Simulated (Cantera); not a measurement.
An adiabatic, constant-pressure homogeneous reactor starts with 7.12 % C2H4, 19.4 % O2, 73.3 % N2, 0.121 % H2, at 1000 K and 9.87 atm.

Cantera simulation using GRI-Mech 3.0 (53 species, 325 reactions); the numbers are that mechanism's predictions, not measurements. GRI-Mech 3.0 was tuned for natural gas; its chemistry of ethylene as a main component is partial and can be far from experiment.

One state of this run: T (K) = 2801; x C2H4 = <1e-12; x O2 = 0.00654; x H2 = 0.0105; x NO2 = 2.31e-6; x H2O2 = 3.93e-7; x CH2CO = <1e-12; x N2O = 1.03e-6. x: mole fraction; the columns are a selection and need not sum to one.

**Question.** Which value of t (s) does it belong to?
(A) 0.0115
(B) 8.25e-5
(C) 0.0594
(D) 0.00504

**Answer.** C, 0.0594
